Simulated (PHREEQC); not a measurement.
PHREEQC input (ion-association model, wateq4f.dat):

```
SOLUTION 1
  temp 25
  units mol/kgw
  pH 7 charge
  S(6) 0.0021
  Rb 0.0042
END
```

Output:

```
Initial solution 1.

-----------------------------Solution composition------------------------------

	Elements           Molality       Moles

	Rb                4.200e-03   4.200e-03
	S(6)              2.100e-03   2.100e-03

----------------------------Description of solution----------------------------

                                       pH  =   7.028      Charge balance
                                       pe  =   4.000
                        Activity of water  =   1.000
                 Ionic strength (mol/kgw)  =   6.300e-03
                       Mass of water (kg)  =   1.000e+00
                 Total alkalinity (eq/kg)  =  -5.478e-19
                       Temperature (°C)  =  25.00
                  Electrical balance (eq)  =  -8.242e-14
 Percent error, 100*(Cat-|An|)/(Cat+|An|)  =  -0.00
                               Iterations  =   4
                                  Total H  = 1.110124e+02
                                  Total O  = 5.551462e+01

----------------------------Distribution of species----------------------------

                                               Log       Log       Log    mole V
   Species          Molality    Activity  Molality  Activity     Gamma  cm³/mol

   OH-             1.162e-07   1.067e-07    -6.935    -6.972    -0.037     (0)
   H+              1.012e-07   9.385e-08    -6.995    -7.028    -0.033      0.00
   H2O             5.551e+01   9.999e-01     1.744    -0.000     0.000     18.07
H(0)          1.245e-25
   H2              6.226e-26   6.235e-26   -25.206   -25.205     0.001     (0)
O(0)          0.000e+00
   O2              0.000e+00   0.000e+00   -41.970   -41.970     0.001     (0)
Rb            4.200e-03
   Rb+             4.200e-03   3.861e-03    -2.377    -2.413    -0.037     (0)
S(6)          2.100e-03
   SO4-2           2.100e-03   1.509e-03    -2.678    -2.821    -0.144     (0)
   HSO4-           1.497e-08   1.377e-08    -7.825    -7.861    -0.036     (0)

------------------------------Saturation indices-------------------------------

  Phase               SI** log IAP   log K(298 K,   1 atm)

  H2(g)           -22.06    -25.21   -3.15  H2
  H2O(g)           -1.51     -0.00    1.51  H2O
  O2(g)           -39.08    -41.97   -2.89  O2

**For a gas, SI = log10(fugacity). Fugacity = pressure * phi / 1 atm.
  For ideal gases, phi = 1.
```

Precipitation was switched off in this run. Species that the database lacks are ignored. Rows of some solids may be left out of the saturation table. The pe isn't typed and stays at its default of 4, so the indices of metals, sulfur and redox gases mean little.
